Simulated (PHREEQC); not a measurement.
PHREEQC input (Pitzer model, pitzer.dat):

```
SOLUTION 1
  temp 25
  units mol/kgw
  pH 7 charge
  S(6) 0.41
  Mg 0.41
  B 0.024
  Na 0.012
END
```

Output (species under 1e-08 mol/kgw left out):

```
Initial solution 1.

-----------------------------Solution composition------------------------------

	Elements           Molality       Moles

	B                 2.400e-02   2.400e-02
	Mg                4.100e-01   4.100e-01
	Na                1.200e-02   1.200e-02
	S(6)              4.100e-01   4.100e-01

----------------------------Description of solution----------------------------

                                       pH  =   8.461      Charge balance
                                       pe  =   4.000
    Specific Conductance (µS/cm,  25°C)  = 34650
                        Density (g/cm³)  =   1.04725
                               Volume (L)  =   1.00388
                        Activity of water  =   0.992
                 Ionic strength (mol/kgw)  =   1.641e+00
                       Mass of water (kg)  =   1.000e+00
                 Total alkalinity (eq/kg)  =   1.200e-02
                       Temperature (°C)  =  25.00
                  Electrical balance (eq)  =  -4.005e-12
 Percent error, 100*(Cat-|An|)/(Cat+|An|)  =  -0.00
                               Iterations  =  19
                         Gamma iterations  =   4
                      Osmotic coefficient  =   0.54436
                         Density of water  =   0.99704
                                  Total H  = 1.110961e+02
                                  Total O  = 5.723005e+01

----------------------------Distribution of species----------------------------

                                                    MacInnes  MacInnes
                                MacInnes       Log       Log       Log    mole V
   Species          Molality    Activity  Molality  Activity     Gamma  cm³/mol

   OH-             9.264e-06   2.899e-06    -5.033    -5.538    -0.505     -1.14
   H2O             5.551e+01   9.917e-01     1.744    -0.004     0.000     18.07
B             2.400e-02
   B(OH)3          1.196e-02   1.211e-02    -1.922    -1.917     0.005     39.23
   B(OH)4-         6.411e-03   2.000e-03    -2.193    -2.699    -0.506     (0)
   MgB(OH)4+       5.474e-03   2.730e-03    -2.262    -2.564    -0.302     (0)
   B3O3(OH)4-      4.567e-05   1.546e-05    -4.340    -4.811    -0.471     (0)
   B4O5(OH)4-2     5.456e-06   1.350e-07    -5.263    -6.870    -1.606     (0)
Mg            4.100e-01
   Mg+2            4.045e-01   5.446e-02    -0.393    -1.264    -0.871    -19.81
   MgB(OH)4+       5.474e-03   2.730e-03    -2.262    -2.564    -0.302     (0)
   MgOH+           4.856e-05   2.422e-05    -4.314    -4.616    -0.302     (0)
Na            1.200e-02
   Na+             1.200e-02   7.670e-03    -1.921    -2.115    -0.194     -0.00
S(6)          4.100e-01
   SO4-2           4.100e-01   2.200e-02    -0.387    -1.657    -1.270     20.63
   HSO4-           1.156e-08   7.258e-09    -7.937    -8.139    -0.202     41.31

------------------------------Saturation indices-------------------------------

  Phase               SI** log IAP   log K(298 K,   1 atm)

  Borax            -7.46      5.01   12.46  Na2(B4O5(OH)4):8H2O
  Boric_acid,s     -1.89     -1.92   -0.03  B(OH)3
  Brucite          -1.46    -12.34  -10.88  Mg(OH)2
  Epsomite         -1.10     -2.95   -1.85  MgSO4:7H2O
  H2O(g)           -1.51     -0.00    1.50  H2O
  Hexahydrite      -1.38     -2.94   -1.57  MgSO4:6H2O
  Kieserite        -2.66     -2.93   -0.27  MgSO4:H2O
  Leonhardite      -2.05     -2.94   -0.89  MgSO4:4H2O
  Mirabilite       -4.68     -5.92   -1.24  Na2SO4:10H2O
  NaB5O8:5H2O      -9.13     -3.23    5.89  NaB5O8:5H2O
  NaBO2:4H2O       -5.15      4.42    9.57  NaBO2:4H2O
  Pentahydrite     -1.65     -2.94   -1.28  MgSO4:5H2O
  Thenardite       -5.59     -5.89   -0.30  Na2SO4

**For a gas, SI = log10(fugacity). Fugacity = pressure * phi / 1 atm.
  For ideal gases, phi = 1.
```

No solid was allowed to form. Species that the database lacks are ignored. In brines, pH and single-ion activities rest on the MacInnes convention. Rows of some solids may be left out of the saturation table. The pe isn't typed and stays at its default of 4, so the indices of metals, sulfur and redox gases mean little.
